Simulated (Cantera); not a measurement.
Reactions in the system Cr-N-O

Cantera with NASA thermochemical tables; ideal gases at 1 bar, condensed phases pure. Values are per mole of reaction as written; species without (g) are pure solids or liquids, kept so even where they would boil at 1 bar.

4 CrO3(g) + 2 NO(g) = 2 Cr2N + 7 O2(g)

| T (K) | ΔH° (kJ) | ΔS° (J/K) | ΔG° (kJ) | log10 K |
|---|---|---|---|---|
| 448 | 744.6 | 98.1 | 700.7 | -81.70 |
| 523 | 747.3 | 103.6 | 693.1 | -69.22 |
| 598 | 749.7 | 107.9 | 685.2 | -59.85 |
| 673 | 752.0 | 111.5 | 677.0 | -52.54 |
| 748 | 754.4 | 114.8 | 668.5 | -46.68 |
| 823 | 756.8 | 118.0 | 659.7 | -41.87 |
| 898 | 759.6 | 121.1 | 650.8 | -37.85 |
| 973 | 762.5 | 124.3 | 641.6 | -34.44 |
| 1048 | 765.7 | 127.4 | 632.1 | -31.51 |

2 Cr2N + 3 O2(g) = 2 CrN + 2 CrO3(g)

```csv
T (K),ΔH° (kJ),ΔS° (J/K),ΔG° (kJ),log10 K
448,-570.6,-142.1,-507.0,59.11
523,-571.4,-143.7,-496.3,49.56
598,-572.2,-145.1,-485.4,42.40
673,-573.0,-146.3,-474.5,36.83
748,-573.8,-147.5,-463.5,32.37
823,-574.8,-148.8,-452.4,28.71
898,-576.1,-150.2,-441.2,25.66
973,-577.6,-151.8,-429.8,23.07
1048,-579.2,-153.5,-418.4,20.85
```
